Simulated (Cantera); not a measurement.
An isothermal, constant-pressure homogeneous reactor starts with C2H6 : O2 : N2 = 0.023 : 0.0078 : 1 (molar parts), at 1375 K and 4.40 bar. Integrator tolerance rtol = 1e-08.

Computed with Cantera and GRI-Mech 3.0 (53 species, 325 reactions). GRI-Mech 3.0 stops at C3 and has no aromatics, soot or wall deposition, so with more carbon than oxygen in the feed, carbon stays in small species such as C2H2 where larger ones or solid carbon would form.

### Question
What does this change do: C2H6 0.023 to 0.036 parts?

### Answer
```
quantity                                              before                                      after
-----------------  -----------------------------------------  -----------------------------------------
x(C2H6) at 2.00 s    4.63e-6 (gas-phase equilibrium 1.61e-6)    1.42e-5 (gas-phase equilibrium 6.12e-6)
x(O2) at 2.00 s        <1e-12 (gas-phase equilibrium <1e-12)      <1e-12 (gas-phase equilibrium <1e-12)
x(CH2O) at 2.00 s    3.33e-9 (gas-phase equilibrium 1.19e-9)    3.65e-9 (gas-phase equilibrium 1.47e-9)
x(CO) at 2.00 s       0.00911 (gas-phase equilibrium 0.0145)     0.00903 (gas-phase equilibrium 0.0141)
x(HCO) at 2.00 s   3.75e-11 (gas-phase equilibrium 5.87e-11)  4.82e-11 (gas-phase equilibrium 6.43e-11)
x(CH4) at 2.00 s     0.00647 (gas-phase equilibrium 0.00576)      0.0118 (gas-phase equilibrium 0.0127)
```

### Question
What does this change do: O2 0.0078 to 0.004 parts?

### Answer
| quantity | before | after |
|---|---|---|
| x(C2H6) at 2.00 s | 4.63e-6 (gas-phase equilibrium 1.61e-6) | 5.29e-6 (gas-phase equilibrium 2.04e-6) |
| x(O2) at 2.00 s | <1e-12 (gas-phase equilibrium <1e-12) | <1e-12 (gas-phase equilibrium <1e-12) |
| x(CH2O) at 2.00 s | 3.33e-9 (gas-phase equilibrium 1.19e-9) | 1.48e-9 (gas-phase equilibrium 5.55e-10) |
| x(CO) at 2.00 s | 0.00911 (gas-phase equilibrium 0.0145) | 0.00500 (gas-phase equilibrium 0.00748) |
| x(HCO) at 2.00 s | 3.75e-11 (gas-phase equilibrium 5.87e-11) | 2.17e-11 (gas-phase equilibrium 2.89e-11) |
| x(CH4) at 2.00 s | 0.00647 (gas-phase equilibrium 0.00576) | 0.00634 (gas-phase equilibrium 0.00617) |
